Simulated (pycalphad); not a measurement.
Source of the numbers: pycalphad with the COST 507 light-alloy database (1999); pressure 1 atm. The data set is of 1999 and partly superseded. Amounts are mole fractions of atoms.

Problem. Give the equilibrium state of Al-18.84N (wt.%) at 1275 K.

Solution. 
```
T = 1275.00 K, P = 101325 Pa, N = 1 mol of atoms
G = -141571 J/mol, H = -69586 J/mol, S = 56.46 J/(mol K)  (SER reference)
chemical potentials (J/mol): Al -64031, N -314971
phase             fraction      x(Al)       x(N)
ALN                 0.6176     0.5000     0.5000
LIQUID              0.3824     0.9995   0.000531
```

Problem. Give the equilibrium state of Al-18.84N (wt.%) at 725 K.

Solution. ALN, fraction 0.618, with 34.2 N wt.%; fcc, fraction 0.382, with <0.01 N wt.%.

Database names, with the compositions (at.%) that they take in these runs: ALN: Al 50 N 50.
